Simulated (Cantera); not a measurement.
A Cantera script and what it prints.

```python
import numpy as np
import cantera as ct

gas_names = """
    C CH CH2 CH3 CH2OH CH3O CH4 CH3OH CN CO CO2 COOH C2 C2H CHCO,ketyl C2H2,acetylene C2H2,vinylidene
    CH2CO,ketene C2H3,vinyl CH3CN CH3CO,acetyl C2H4 C2H4O,ethylen CH3CHO,ethanal CH3COOH (HCOOH)2 C2H5
    C2H6 CH3OCH3 C2H5OH CCN CNC C2N2 C2O C3 C3H3,propargyl C3H4,allene C3H4,propyne C3H4,cyclo-
    C3H5,allyl C3H6,propylene C3H6,cyclo- C3H6O C3H7,n-propyl C3H7,i-propyl C3H8 C3H8O,1propanol
    C3H8O,2propanol C3O2 C4 C4H2 C4H4,1,3-cyclo- C4H6,butadiene C4H6,2-butyne C4H6,cyclo- C4H8,1-butene
    C4H8,cis2-buten C4H8,tr2-butene C4H8,isobutene C4H8,cyclo- (CH3COOH)2 C4H9,n-butyl C4H9,i-butyl
    C4H9,s-butyl C4H9,t-butyl C4H10,isobutane C4H10,n-butane C4N2 C5 C5H6,1,3cyclo- C5H8,cyclo-
    C5H10,1-pentene C5H10,cyclo- C5H11,pentyl C5H11,t-pentyl C5H12,n-pentane C5H12,i-pentane
    CH3C(CH3)2CH3 C6H2 C6H5,phenyl C6H5O,phenoxy C6H6 C6H5OH,phenol C6H10,cyclo- C6H12,1-hexene
    C6H12,cyclo- C6H13,n-hexyl C7H7,benzyl C7H8 C7H8O,cresol C7H14,1-heptene C7H15,n-heptyl
    C7H16,n-heptane C8H8,styrene C8H10,ethylbenz C8H16,1-octene C8H17,n-octyl C8H18,isooctane
    C8H18,n-octane C9H19,n-nonyl C10H8,naphthale C10H21,n-decyl C12H9,o-bipheny C12H10,bipheny H HCN HCO
    HCCN HNC HNCO HNO HNO2 HNO3 HO2 H2 HCHO,formaldehy HCOOH H2O H2O2 N NCO NH NH2 NH3 NH2OH NO NO2 NO3
    N2 N2H2 N2H4 N2O O OH O2 O3
""".split()
cond_names = """
    C(gr) C6H6(L) C7H8(L) C8H18(L),n-octa H2O(s) H2O(L)
""".split()


def load(file, names, dense=False):
    # The tables refer to 1 bar. Condensed volumes are neglected.
    table = {s.name: s for s in ct.Species.list_from_file(file)}
    out = []
    for n in names:
        d = dict(table[n].input_data)
        d["thermo"] = dict(d["thermo"], **{"reference-pressure": 1e5})
        if dense:
            d["equation-of-state"] = {"model": "constant-volume", "density": "1e6 g/cm^3"}
        out.append(ct.Species.from_dict(d))
    return out


gas = ct.Solution(thermo="ideal-gas", species=load("nasa_gas.yaml", gas_names))
cond = {s.name: ct.Solution(thermo="fixed-stoichiometry", species=[s], name=s.name)
        for s in load("nasa_condensed.yaml", cond_names, dense=True)}
atoms = {
    'CO': {'C': 1, 'O': 1},
    'NH3': {'N': 1, 'H': 3},
}
top_T = {'C(gr)': 4500}  # K; cautious upper limits of use, not melting points


def equilibrate(T, P, feed):
    n = {}
    for name, mol in feed.items():
        for a, k in atoms[name].items():
            n[a] = n.get(a, 0.0) + k * mol
    gas.TPX = T, P, n
    mass = sum(n.values()) * gas.mean_molecular_weight
    gas.equilibrate("TP")
    valid = [c for c in cond.values() if c.min_temp <= T <= top_T.get(c.name, c.max_temp)]
    mix = ct.Mixture([(gas, mass / gas.mean_molecular_weight)] + [(c, 0.0) for c in valid])
    mix.T, mix.P = T, P
    mix.equilibrate("TP", solver="vcs", rtol=1e-11, max_steps=5000)
    return mix


results = []
T = 698  # K
P = 13332.2  # Pa
for m in [0.25, 0.42, 0.58, 0.74, 0.9, 1.1, 1.2, 1.4, 1.6, 1.7, 1.9, 2]:
    feed = {'CO': 1, 'NH3': m}  # mol
    mix = equilibrate(T, P, feed)
    results.append((T, P, feed, dict(zip(mix.species_names, mix.species_moles))))

top = {s: max(r[3][s] / sum(r[3][g] for g in gas_names) for r in results) for s in gas_names}
cols = sorted((s for s in top if top[s] > 0.0001), key=lambda s: -top[s])[:5]
seen = [c for c in cond_names if any(r[3].get(c, 0) > 1e-12 for r in results)]
print("log10 of partial pressures in bar; condensed amounts in mol")
print(f"{'n(NH3)':>10s}" + "".join(f"{s[:9]:>10s}" for s in cols + seen))
for T, P, feed, n in results:
    ng = sum(n[g] for g in gas_names)
    print(f"{feed['NH3']:10.4g}" + "".join(f"{np.log10(max(n[s] / ng * P / 1e5, 1e-99)):10.3f}" for s in cols)
          + "".join(f"{n.get(c, 0):10.4g}" for c in seen))
```

Result:

```
log10 of partial pressures in bar; condensed amounts in mol
    n(NH3)       CO2        H2        N2       H2O       CH4     C(gr)
      0.25    -1.239    -1.725    -1.726    -1.505    -2.503     0.571
      0.42    -1.410    -1.587    -1.613    -1.453    -2.226    0.5879
      0.58    -1.545    -1.514    -1.559    -1.447    -2.081    0.5868
      0.74    -1.660    -1.467    -1.524    -1.458    -1.986     0.574
       0.9    -1.762    -1.433    -1.501    -1.475    -1.918    0.5526
       1.1    -1.874    -1.402    -1.481    -1.500    -1.856    0.5169
       1.2    -1.925    -1.390    -1.473    -1.513    -1.832    0.4961
       1.4    -2.019    -1.370    -1.461    -1.540    -1.792      0.45
       1.6    -2.104    -1.354    -1.451    -1.567    -1.760    0.3989
       1.7    -2.143    -1.348    -1.448    -1.580    -1.747    0.3719
       1.9    -2.217    -1.336    -1.441    -1.605    -1.724    0.3153
         2    -2.251    -1.331    -1.438    -1.617    -1.714     0.286
```

Equilibrium computed with Cantera from the NASA thermochemical tables; the gas is ideal and each condensed phase is pure.
